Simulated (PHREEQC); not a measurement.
Part of a PHREEQC output (ion-association model, wateq4f.dat) (species under 1e-09 mol/kgw left out):

```
Initial solution 1.

-----------------------------Solution composition------------------------------

	Elements           Molality       Moles

	Br                9.190e-02   9.190e-02
	Cs                1.910e-02   1.910e-02
	S(6)              8.600e-03   8.600e-03
	Sr                4.500e-02   4.500e-02

----------------------------Description of solution----------------------------

                                       pH  =   7.147      Charge balance
                                       pe  =   4.000
                        Activity of water  =   0.997
                 Ionic strength (mol/kgw)  =   1.472e-01
                       Mass of water (kg)  =   1.000e+00
                 Total alkalinity (eq/kg)  =  -1.324e-17
                       Temperature (°C)  =  15.00
                  Electrical balance (eq)  =  -1.075e-13
 Percent error, 100*(Cat-|An|)/(Cat+|An|)  =  -0.00
                               Iterations  =   5
                                  Total H  = 1.110124e+02
                                  Total O  = 5.554062e+01

----------------------------Distribution of species----------------------------

                                               Log       Log       Log    mole V
   Species          Molality    Activity  Molality  Activity     Gamma  cm³/mol

   H+              8.786e-08   7.134e-08    -7.056    -7.147    -0.090      0.00
   OH-             8.574e-08   6.301e-08    -7.067    -7.201    -0.134     (0)
   H2O             5.551e+01   9.973e-01     1.744    -0.001     0.000     18.03
Br            9.190e-02
   Br-             9.190e-02   7.020e-02    -1.037    -1.154    -0.117     (0)
Cs            1.910e-02
   Cs+             1.910e-02   1.459e-02    -1.719    -1.836    -0.117     (0)
S(6)          8.600e-03
   SO4-2           4.737e-03   1.572e-03    -2.324    -2.804    -0.479     (0)
   SrSO4           3.863e-03   3.996e-03    -2.413    -2.398     0.015     (0)
   HSO4-           1.175e-08   8.847e-09    -7.930    -8.053    -0.123     (0)
Sr            4.500e-02
   Sr+2            4.114e-02   1.473e-02    -1.386    -1.832    -0.446     (0)
   SrSO4           3.863e-03   3.996e-03    -2.413    -2.398     0.015     (0)
   SrOH+           1.386e-08   1.056e-08    -7.858    -7.976    -0.118     (0)

------------------------------Saturation indices-------------------------------

  Phase               SI** log IAP   log K(288 K,   1 atm)

  Celestite         1.99     -4.64   -6.62  SrSO4
  H2(g)           -22.29    -25.40   -3.11  H2
  H2O(g)           -1.78     -0.00    1.78  H2O
  O2(g)           -42.11    -44.92   -2.81  O2

**For a gas, SI = log10(fugacity). Fugacity = pressure * phi / 1 atm.
  For ideal gases, phi = 1.
```

What share of the S does its main species hold, and what mean charge does dissolved S carry?

SO4-2 holds 55 % of the S; over all its species the charge per S is -1.10.

Precipitation was switched off in this run. Examples of supersaturated solids here: Celestite. Others may be too. Rows of some solids may be left out of the saturation table. The pe isn't typed and stays at its default of 4, so the indices of metals, sulfur and redox gases mean little. Solids whose constants lack an enthalpy keep their 25 °C log K in the table.
